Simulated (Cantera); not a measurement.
Input: 1 mol CCl4, 0.086 mol H2, at 1527 °C and 1.80e-5 bar.

These are equilibrium values from Cantera (NASA tables, ideal gas, pure condensed phases), not measurements of a reactor. Equilibrium is a limit: real reactors are often held back by kinetics, nucleation or transport.

```
species             before    after
----------------  --------  -------
Cl                   0.957    0.855
Cl2               0.000165   0.0977
HCl                 0.0427   0.0472
H                 0.000243  4.06e-7
C2Cl2              2.62e-8  1.55e-5
C(graphite), mol     1.000    1.000
```
Gas species are given as mole fractions.

Problem. Which change was made?
(A) 0.022 mol CH4 added
(B) H2 from 0.086 to 2.1 mol
(C) temperature from 1527 °C to 2325 °C
(D) pressure from 1.80e-5 bar to 0.0133 bar

Solution. D, pressure from 1.80e-5 bar to 0.0133 bar
